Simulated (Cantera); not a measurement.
What does this Cantera script print?

```python
import numpy as np
import cantera as ct

gas_names = """
    O2 N2
""".split()
cond_names = """
    Cr(cr) CrN(s) Cr2N(s) Cr2O3(s)
""".split()


# ... load() reads the species with a 1 bar reference pressure and builds the phases ...
species = {s.name: s for s in load("nasa_gas.yaml", gas_names) + load("nasa_condensed.yaml", cond_names)}
T = 800
g = {n: (s.thermo.h(T) - T * s.thermo.s(T)) / (ct.gas_constant * T * np.log(10)) for n, s in species.items()}
valid = cond_names  # the entries whose range holds T


def stable(la, lb):
    # potentials (over RT ln 10) of the two non-metals from log10 p(O2) and log10 p(N2) in bar
    mu = {}
    mu["O"] = (g["O2"] + la) / 2
    mu["N"] = (g["N2"] + lb) / 2
    cost = {}
    for n in valid:
        c = species[n].composition
        cost[n] = (g[n] - sum(c.get(e, 0) * m for e, m in mu.items())) / c["Cr"]
    return min(cost, key=cost.get)


results = []
for lb in [0, -2.5, -5, -7.5, -10, -12.5, -15, -17.5, -20, -22.5, -25, -27.5, -30]:
    row = [stable(la, lb) for la in [-40, -37.9, -35.8, -33.7, -31.6, -29.5, -27.4, -25.3, -23.2, -21.1, -18.9, -16.8, -14.7, -12.6, -10.5, -8.4, -6.3, -4.2, -2.1, 0]]
    results.append(row)
    print(f"{lb:6.1f}  " + " ".join(f"{valid.index(n):x}" for n in row))
print("key: " + ", ".join(f"{i:x} {n}" for i, n in enumerate(valid)))
```

Output:

```
   0.0  1 1 1 3 3 3 3 3 3 3 3 3 3 3 3 3 3 3 3 3
  -2.5  1 1 3 3 3 3 3 3 3 3 3 3 3 3 3 3 3 3 3 3
  -5.0  1 3 3 3 3 3 3 3 3 3 3 3 3 3 3 3 3 3 3 3
  -7.5  2 3 3 3 3 3 3 3 3 3 3 3 3 3 3 3 3 3 3 3
 -10.0  3 3 3 3 3 3 3 3 3 3 3 3 3 3 3 3 3 3 3 3
 -12.5  3 3 3 3 3 3 3 3 3 3 3 3 3 3 3 3 3 3 3 3
 -15.0  3 3 3 3 3 3 3 3 3 3 3 3 3 3 3 3 3 3 3 3
 -17.5  3 3 3 3 3 3 3 3 3 3 3 3 3 3 3 3 3 3 3 3
 -20.0  3 3 3 3 3 3 3 3 3 3 3 3 3 3 3 3 3 3 3 3
 -22.5  3 3 3 3 3 3 3 3 3 3 3 3 3 3 3 3 3 3 3 3
 -25.0  3 3 3 3 3 3 3 3 3 3 3 3 3 3 3 3 3 3 3 3
 -27.5  3 3 3 3 3 3 3 3 3 3 3 3 3 3 3 3 3 3 3 3
 -30.0  3 3 3 3 3 3 3 3 3 3 3 3 3 3 3 3 3 3 3 3
key: 0 Cr(cr), 1 CrN(s), 2 Cr2N(s), 3 Cr2O3(s)
```

Cantera with NASA thermochemical tables; ideal gases at 1 bar, condensed phases pure.
